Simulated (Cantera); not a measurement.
Cantera with NASA thermochemical tables; ideal gases at 1 bar, condensed phases pure. Values are per mole of reaction as written; species without (g) are pure solids or liquids, kept so even where they would boil at 1 bar. VO: taken at fixed stoichiometry.

VO + H₂O(g) ⇌ H₂(g) + VO₂(g)

```json
[
 {"T (K)": "300", "ΔH° (kJ)": "441.0", "ΔS° (J/K)": "168.0", "ΔG° (kJ)": "390.6", "log10 K": "-68.00", "condensed phases": "VO(s)"},
 {"T (K)": "1448", "ΔH° (kJ)": "424.8", "ΔS° (J/K)": "149.7", "ΔG° (kJ)": "208.1", "log10 K": "-7.51", "condensed phases": "VO(s)"},
 {"T (K)": "1548", "ΔH° (kJ)": "…", "ΔS° (J/K)": "…", "ΔG° (kJ)": "…", "log10 K": "…", "condensed phases": "VO(s)"},
 {"T (K)": "1648", "ΔH° (kJ)": "…", "ΔS° (J/K)": "…", "ΔG° (kJ)": "…", "log10 K": "…", "condensed phases": "VO(s)"},
 {"T (K)": "1748", "ΔH° (kJ)": "416.3", "ΔS° (J/K)": "144.4", "ΔG° (kJ)": "164.0", "log10 K": "-4.90", "condensed phases": "VO(s)"},
 {"T (K)": "1848", "ΔH° (kJ)": "413.1", "ΔS° (J/K)": "142.6", "ΔG° (kJ)": "149.6", "log10 K": "-4.23", "condensed phases": "VO(s)"},
 {"T (K)": "1948", "ΔH° (kJ)": "409.8", "ΔS° (J/K)": "140.8", "ΔG° (kJ)": "135.4", "log10 K": "-3.63", "condensed phases": "VO(s)"},
 {"T (K)": "2048", "ΔH° (kJ)": "…", "ΔS° (J/K)": "…", "ΔG° (kJ)": "…", "log10 K": "…", "condensed phases": "VO(s)"},
 {"T (K)": "2148", "ΔH° (kJ)": "…", "ΔS° (J/K)": "…", "ΔG° (kJ)": "…", "log10 K": "…", "condensed phases": "VO(l)"}
]
```

Problem. Complete the blanks.

Solution. 
- 1548, ΔH° (kJ): 422.2
- 1548, ΔS° (J/K): 147.9
- 1548, ΔG° (kJ): 193.2
- 1548, log10 K: -6.52
- 1648, ΔH° (kJ): 419.4
- 1648, ΔS° (J/K): 146.2
- 1648, ΔG° (kJ): 178.5
- 1648, log10 K: -5.66
- 2048, ΔH° (kJ): 406.2
- 2048, ΔS° (J/K): 139.0
- 2048, ΔG° (kJ): 121.4
- 2048, log10 K: -3.10
- 2148, ΔH° (kJ): 349.3
- 2148, ΔS° (J/K): 111.5
- 2148, ΔG° (kJ): 109.8
- 2148, log10 K: -2.67
